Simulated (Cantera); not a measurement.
An isothermal, constant-pressure homogeneous reactor starts with 1.56 % C2H6, 0.801 % O2, 97.6 % N2, equivalence ratio 6.8, at 1423 K and 3750 Torr.

Detailed kinetics in Cantera: GRI-Mech 3.0 (53 species, 325 reactions). GRI-Mech 3.0 stops at C3 and has no aromatics, soot or wall deposition, so with more carbon than oxygen in the feed, carbon stays in small species such as C2H2 where larger ones or solid carbon would form.

One state of this run: x C2H6 = 1.26e-5; x O2 = 0.000179; x CH3 = 6.39e-6; x CH2O = 2.28e-6; x C2H = 6.66e-10. x: mole fraction; the columns are a selection and need not sum to one.

Task: Which value of t (s) does it belong to?
A) 0.00936
B) 2.00
C) 0.00245
D) 3.00e-6

Result: A, 0.00936
